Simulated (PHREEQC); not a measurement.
Consider water at 25 °C with 0.0025 mol/kgw Al(NO3)3. Closed to the air; pH follows from the charge balance.

The numbers come from PHREEQC with the ion-association model, phreeqc.dat.

Give the saturation index SI = log(IAP/K) of Gibbsite (Al(OH)3), Al(OH)3(a) (Al(OH)3), before anything precipitates. Which could form?

Gibbsite +0.62; Al(OH)3(a) -2.07. Supersaturated: Gibbsite. (pH 3.92.)

A positive SI says that a solid can form, not how fast.
